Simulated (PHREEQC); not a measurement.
PHREEQC input (ion-association model, wateq4f.dat):

```
SOLUTION 1
  temp 85
  units mmol/kgw
  pH 7 charge
  B 58
  F 232
  Cu(2) 29
  S(6) 1.8
END
```

Output (species under 1e-12 mol/kgw left out):

```
Initial solution 1.

-----------------------------Solution composition------------------------------

	Elements           Molality       Moles

	B                 5.800e-02   5.800e-02
	Cu(2)             2.900e-02   2.900e-02
	F                 2.320e-01   2.320e-01
	S(6)              1.800e-03   1.800e-03

----------------------------Description of solution----------------------------

                                       pH  =   2.644      Charge balance
                                       pe  =   4.000
                        Activity of water  =   0.998
                 Ionic strength (mol/kgw)  =   8.701e-02
                       Mass of water (kg)  =   1.000e+00
                 Total alkalinity (eq/kg)  =  -1.776e-01
                       Temperature (°C)  =  85.00
                  Electrical balance (eq)  =   3.948e-12
 Percent error, 100*(Cat-|An|)/(Cat+|An|)  =   0.00
                               Iterations  =   9
                                  Total H  = 1.110522e+02
                                  Total O  = 5.553148e+01

----------------------------Distribution of species----------------------------

                                               Log       Log       Log    mole V
   Species          Molality    Activity  Molality  Activity     Gamma  cm³/mol

   H+              2.788e-03   2.268e-03    -2.555    -2.644    -0.090      0.00
   OH-             1.782e-10   1.332e-10    -9.749    -9.875    -0.126     (0)
   H2O             5.551e+01   9.981e-01     1.744    -0.001     0.000     18.60
B             5.800e-02
   BF4-            4.902e-02   3.581e-02    -1.310    -1.446    -0.136     (0)
   H3BO3           3.506e-03   3.576e-03    -2.455    -2.447     0.009     (0)
   BF3OH-          3.411e-03   2.492e-03    -2.467    -2.603    -0.136     (0)
   BF2(OH)2-       2.060e-03   1.505e-03    -2.686    -2.822    -0.136     (0)
   BF(OH)3-        5.451e-06   3.982e-06    -5.263    -5.400    -0.136     (0)
   H2BO3-          3.091e-09   2.258e-09    -8.510    -8.646    -0.136     (0)
Cu(2)         2.900e-02
   Cu+2            2.762e-02   1.035e-02    -1.559    -1.985    -0.426     (0)
   CuSO4           7.349e-04   7.498e-04    -3.134    -3.125     0.009     (0)
   CuF+            6.457e-04   4.937e-04    -3.190    -3.307    -0.117     (0)
   Cu2(OH)2+2      3.787e-07   1.294e-07    -6.422    -6.888    -0.466     (0)
   CuOH+           6.031e-08   4.556e-08    -7.220    -7.341    -0.122     (0)
   Cu(OH)2         4.107e-11   4.190e-11   -10.386   -10.378     0.009     (0)
F             2.320e-01
   BF4-            4.902e-02   3.581e-02    -1.310    -1.446    -0.136     (0)
   HF              1.820e-02   1.857e-02    -1.740    -1.731     0.009     (0)
   BF3OH-          3.411e-03   2.492e-03    -2.467    -2.603    -0.136     (0)
   F-              2.217e-03   1.658e-03    -2.654    -2.781    -0.126     (0)
   BF2(OH)2-       2.060e-03   1.505e-03    -2.686    -2.822    -0.136     (0)
   CuF+            6.457e-04   4.937e-04    -3.190    -3.307    -0.117     (0)
   HF2-            1.736e-04   1.298e-04    -3.760    -3.887    -0.126     (0)
   H2F2            8.118e-05   8.282e-05    -4.091    -4.082     0.009     (0)
   BF(OH)3-        5.451e-06   3.982e-06    -5.263    -5.400    -0.136     (0)
S(6)          1.800e-03
   CuSO4           7.349e-04   7.498e-04    -3.134    -3.125     0.009     (0)
   SO4-2           7.214e-04   2.513e-04    -3.142    -3.600    -0.458     (0)
   HSO4-           3.437e-04   2.622e-04    -3.464    -3.581    -0.118     (0)

------------------------------Saturation indices-------------------------------

  Phase               SI** log IAP   log K(358 K,   1 atm)

  Antlerite        -7.27      1.02    8.29  Cu3(OH)4SO4
  Brochantite     -11.02      4.32   15.34  Cu4(OH)6SO4
  Chalcanthite     -3.13     -5.59   -2.46  CuSO4:5H2O
  Cu(OH)2          -3.47      3.30    6.77  Cu(OH)2
  CuF2             -5.29     -7.55   -2.26  CuF2
  CuF2:2H2O        -2.55     -7.55   -5.00  CuF2:2H2O
  CuOCuSO4         -9.44     -2.28    7.16  CuO:CuSO4
  CuSO4            -6.37     -5.58    0.78  CuSO4
  H2(g)           -13.29    -16.65   -3.37  H2
  H2O(g)           -0.22     -0.00    0.22  H2O
  Langite          -7.61      4.32   11.93  Cu4(OH)6SO4:H2O
  O2(g)           -39.84    -42.95   -3.11  O2
  Tenorite         -2.45      3.30    5.75  CuO

**For a gas, SI = log10(fugacity). Fugacity = pressure * phi / 1 atm.
  For ideal gases, phi = 1.
```

No solid was allowed to form. Complexes and solids missing from the database can't appear. Away from 25 °C the constants follow the database's enthalpies or fits; those with neither stay at their 25 °C values. Real BF4- forms and hydrolyses slowly; the run takes it at equilibrium. Rows of some solids may be left out of the saturation table. The pe isn't typed and stays at its default of 4, so the indices of metals, sulfur and redox gases mean little. Solids whose constants lack an enthalpy keep their 25 °C log K in the table.
